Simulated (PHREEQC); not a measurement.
Part of a PHREEQC output (ion-association model, phreeqc.dat) (species under 1e-09 mol/kgw left out):

```
Initial solution 1.

-----------------------------Solution composition------------------------------

	Elements           Molality       Moles

	Cd                5.300e-02   5.300e-02
	Cl                1.060e-01   1.060e-01

----------------------------Description of solution----------------------------

                                       pH  =   5.390      Charge balance
                                       pe  =   4.000
    Specific Conductance (µS/cm,  48°C)  = 7841
                        Density (g/cm³)  =   0.99715
                               Volume (L)  =   1.01261
                        Activity of water  =   0.998
                 Ionic strength (mol/kgw)  =   7.499e-02
                       Mass of water (kg)  =   1.000e+00
                 Total alkalinity (eq/kg)  =   2.020e-14
                       Temperature (°C)  =  48.00
                  Electrical balance (eq)  =  -1.053e-10
 Percent error, 100*(Cat-|An|)/(Cat+|An|)  =  -0.00
                               Iterations  =  10
                                  Total H  = 1.110124e+02
                                  Total O  = 5.550622e+01

----------------------------Distribution of species----------------------------

                                               Log       Log       Log    mole V
   Species          Molality    Activity  Molality  Activity     Gamma  cm³/mol

   H+              4.904e-06   4.077e-06    -5.309    -5.390    -0.080      0.00
   OH-             1.533e-08   1.188e-08    -7.815    -7.925    -0.111     -3.42
   H2O             5.551e+01   9.981e-01     1.744    -0.001     0.000     18.22
Cd            5.300e-02
   CdCl+           3.328e-02   2.628e-02    -1.478    -1.580    -0.102     11.23
   Cd+2            1.390e-02   5.410e-03    -1.857    -2.267    -0.410    -17.48
   CdCl2           5.519e-03   5.616e-03    -2.258    -2.251     0.007     23.14
   CdCl3-          2.931e-04   2.315e-04    -3.533    -3.635    -0.102     57.25
   CdOHCl          4.118e-06   4.189e-06    -5.385    -5.378     0.007     (0)
   CdOH+           6.794e-07   5.366e-07    -6.168    -6.270    -0.102     (0)
   Cd2OH+3         9.113e-08   1.090e-08    -7.040    -7.963    -0.922     (0)
Cl            1.060e-01
   Cl-             6.080e-02   4.738e-02    -1.216    -1.324    -0.108     18.53
   CdCl+           3.328e-02   2.628e-02    -1.478    -1.580    -0.102     11.23
   CdCl2           5.519e-03   5.616e-03    -2.258    -2.251     0.007     23.14
   CdCl3-          2.931e-04   2.315e-04    -3.533    -3.635    -0.102     57.25
   CdOHCl          4.118e-06   4.189e-06    -5.385    -5.378     0.007     (0)

------------------------------Saturation indices-------------------------------

  Phase               SI** log IAP   log K(321 K,   1 atm)

  Cd(OH)2          -5.14      8.51   13.65  Cd(OH)2
  H2(g)           -18.89    -22.02   -3.14  H2
  H2O(g)           -0.96     -0.00    0.96  H2O
  O2(g)           -38.43    -41.45   -3.02  O2

**For a gas, SI = log10(fugacity). Fugacity = pressure * phi / 1 atm.
  For ideal gases, phi = 1.
```

What share of the Cd does its main species hold, and what mean charge does dissolved Cd carry?

CdCl+ holds 63 % of the Cd; over all its species the charge per Cd is 1.15.

No solid was allowed to form. Away from 25 °C the constants follow the database's enthalpies or fits; those with neither stay at their 25 °C values. Rows of some solids may be left out of the saturation table. The pe isn't typed and stays at its default of 4, so the indices of metals, sulfur and redox gases mean little. The printed conductance leaves out ions that have no diffusion coefficient in the database. Solids whose constants lack an enthalpy keep their 25 °C log K in the table.
